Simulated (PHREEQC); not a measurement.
A made-up water analysis in mg/L, 25 °C, pH 6.47, pe 12.2:

```tsv
constituent	mg/L
Na	85.2
K	298
Ca	151
Mg	64.8
Cl	188
S(6) as SO4	28.4
Alkalinity as HCO3	1090
Zn	0.729
Br	7.54
Ba	2.75
O(0) (dissolved oxygen)	8.32
B	1.25
```

Valence states are taken as typed.

Computed with PHREEQC (ion-association model, phreeqc.dat).

Precipitation was switched off in this run.

Problem. Estimate the specific conductance.

Solution. specific conductance 2280 µS/cm.

Problem. In which forms is Ba present?

Solution. Ba+2 89 %, BaHCO3+ 7.8 %, BaSO4 2.7 % of the Ba.

Examples of supersaturated solids here: Barite. Others may be too. The database's zinc carbonate complexes are estimates, stronger than later reviews accept.
